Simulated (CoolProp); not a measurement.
A single-stage vapour-compression cycle with R1234ze(E): evaporating at 258.15 K (dew point), condensing at 316.15 K (bubble point), superheat 5 K, subcooling 8 K, compressor efficiency 0.9, no pressure losses. Each further row changes one setting.

Model: reference Helmholtz-energy equation of state, Thol 2016, in CoolProp.

| case | cooling COP | pressure ratio | discharge temperature (K) | refrigerating effect (kJ/kg) | volumetric capacity (kJ/m³) |
|---|---|---|---|---|---|
| as stated | [?] | 6.92 | 323.2 | 130 | 852 |
| evaporating temperature 263.15 K | 3.64 | 5.64 | [?] | [?] | [?] |
| condensing temperature 311.15 K | 3.60 | 6.04 | 318.3 | 137 | 898 |
| subcooling 13 K | 3.34 | 6.92 | 323.2 | 137 | 898 |
| superheat 15 K | [?] | 6.92 | 333.1 | [?] | 869 |
| compressor efficiency 0.8 | [?] | 6.92 | [?] | 130 | 852 |

**Question.** Complete the blanks.

**Answer.** 
- as stated, cooling COP: 3.17
- evaporating temperature 263.15 K, discharge temperature (K): 322.5
- evaporating temperature 263.15 K, refrigerating effect (kJ/kg): 134
- evaporating temperature 263.15 K, volumetric capacity (kJ/m³): 1060
- superheat 15 K, cooling COP: 3.23
- superheat 15 K, refrigerating effect (kJ/kg): 139
- compressor efficiency 0.8, cooling COP: 2.82
- compressor efficiency 0.8, discharge temperature (K): 328.0
